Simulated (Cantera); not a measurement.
Cantera with NASA thermochemical tables; ideal gases at 1 bar, condensed phases pure. Values are per mole of reaction as written; species without (g) are pure solids or liquids, kept so even where they would boil at 1 bar.

**Question.** Between 300 and 975 K, where is each reaction favourable under standard conditions?
- 3 Mg(g) + O3(g) = 3 MgO
- Mg(OH)2 = Mg + 2 H(g) + 2 O(g)

**Answer.** 
- 3 Mg(g) + O3(g) = 3 MgO: ΔG° is -2206 kJ at 300 K and -1809 kJ at 975 K; it stays negative (K > 1). ΔH° is -2368 kJ and ΔS° -573 J/K at 975 K.
- Mg(OH)2 = Mg + 2 H(g) + 2 O(g): ΔG° is 1703 kJ at 300 K and 1343 kJ at 975 K; it stays positive (K < 1). ΔH° is 1874 kJ and ΔS° 545 J/K at 975 K.
